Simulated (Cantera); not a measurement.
Input (Python, Cantera) and output of one run.

```python
import numpy as np
import cantera as ct

gas_names = """
    H2 H2O2 Li
""".split()
cond_names = """
    Li2O(s) Li2O(L)
""".split()


def load(file, names, dense=False):
    # The tables refer to 1 bar. Condensed volumes are neglected.
    table = {s.name: s for s in ct.Species.list_from_file(file)}
    out = []
    for n in names:
        d = dict(table[n].input_data)
        d["thermo"] = dict(d["thermo"], **{"reference-pressure": 1e5})
        if dense:
            d["equation-of-state"] = {"model": "constant-volume", "density": "1e6 g/cm^3"}
        out.append(ct.Species.from_dict(d))
    return out


species = {s.name: s for s in load("nasa_gas.yaml", gas_names) + load("nasa_condensed.yaml", cond_names)}
# Each term lists the table entries of one substance; the one whose range holds T is used.
reactions = {
    '2 Li2O + H2(g) = H2O2(g) + 4 Li(g)':
        [(-2, ['Li2O(s)', 'Li2O(L)']), (-1, ['H2']), (1, ['H2O2']), (4, ['Li'])],
}


def pick(names, T):
    return next(species[n] for n in names if species[n].thermo.min_temp <= T <= species[n].thermo.max_temp)


results = []
for label, terms in reactions.items():
    print(label)
    print("     T/K   dH/kJ  dS/(J/K)   dG/kJ   log10 K")
    for T in [300, 850, 925, 1000, 1075, 1150, 1225]:
        used = [(nu, pick(names, T)) for nu, names in terms]
        dH = sum(nu * s.thermo.h(T) for nu, s in used) / 1e6
        dS = sum(nu * s.thermo.s(T) for nu, s in used) / 1e3
        dG = dH - T * dS / 1e3
        logK = -dG * 1e6 / (ct.gas_constant * T * np.log(10))
        results.append((label, T, dH, dS, dG, logK, [s.name for _, s in used]))
        print(f"{T:8g} {dH:8.1f} {dS:8.1f} {dG:8.1f} {logK:8.2f}")
```

It prints:

```
2 Li2O + H2(g) = H2O2(g) + 4 Li(g)
     T/K   dH/kJ  dS/(J/K)   dG/kJ   log10 K
     300   1698.3    583.0   1523.4  -265.23
     850   1677.8    547.5   1212.4   -74.51
     925   1673.9    543.0   1171.6   -66.16
    1000   1669.7    538.7   1131.0   -59.08
    1075   1664.6    534.6   1089.9   -52.96
    1150   1660.0    530.5   1050.0   -47.69
    1225   1655.1    526.4   1010.3   -43.08
```

Source: NASA polynomial tables (part measured, part estimated), evaluated in Cantera. Condensed species are held in their standard states even where they would react or evaporate.
